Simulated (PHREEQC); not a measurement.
0.032 g of hydrous ferric oxide (600 m²/g; 0.2 weak and 0.005 strong sites per Fe, Dzombak-Morel constants, diffuse double layer) in 1 kg of water with 0.05 mol/kgw of an inert sodium salt and 0.019 mmol/kgw CaCl2 and 0.0005 mmol/kgw Na2SO4, at 25 °C; the pH is set by adding NaOH or the inert anion's acid. Oxygen alone is held at its pressure in air (log pO2 = -0.68). CO2 from the air is kept out. No solid was allowed to form.

Base run: PHREEQC, ion-association model, wateq4f.dat. Each further column changes one thing. The table gives Ca sorbed (%).

| pH | base | no electrostatic term (-no_edl) | background salt from 0.05 to 0.005 mol/kgw | oxide from 0.032 to 0.16 g/kgw | 1.4e-05 mol/kgw CuCl2 added |
|---|---|---|---|---|---|
| 4 | 0.0 | 0.0 | 0.0 | 0.0 | 0.0 |
| 4.5 | 0.0 | 0.0 | 0.0 | 0.0 | 0.0 |
| 5.5 | 0.0 | 0.1 | 0.0 | 0.0 | 0.0 |
| 6 | 0.0 | 0.4 | 0.0 | 0.0 | 0.0 |
| 6.5 | 0.0 | 1.0 | 0.0 | 0.1 | 0.0 |
| 7.5 | 0.5 | 3.2 | 0.6 | … | 0.0 |
| 8 | 2.8 | 3.9 | 3.6 | 12.9 | 0.1 |
| 8.5 | 8.4 | 4.4 | 10.4 | 35.6 | 1.0 |
| 9.5 | 47.7 | 4.4 | 59.7 | … | 25.9 |
| 10 | 77.2 | 4.1 | … | 98.6 | 56.5 |
| 10.5 | 93.3 | 4.0 | 97.6 | … | 82.9 |
| 11.5 | 99.4 | … | 99.9 | 100.0 | 98.9 |
| 12 | 99.7 | 3.4 | 100.0 | 100.0 | 99.5 |

### Question
What belongs in the gaps?

### Answer

- 7.5, oxide from 0.032 to 0.16 g/kgw: 2.6
- 9.5, oxide from 0.032 to 0.16 g/kgw: 91.5
- 10, background salt from 0.05 to 0.005 mol/kgw: 87.1
- 10.5, oxide from 0.032 to 0.16 g/kgw: 99.8
- 11.5, no electrostatic term (-no_edl): 3.7

 In at least one series the solution becomes supersaturated in solids that the run did not let form, among them Tenorite. The database's constant for dissolved Cu(OH)2 is higher than later reviews accept.
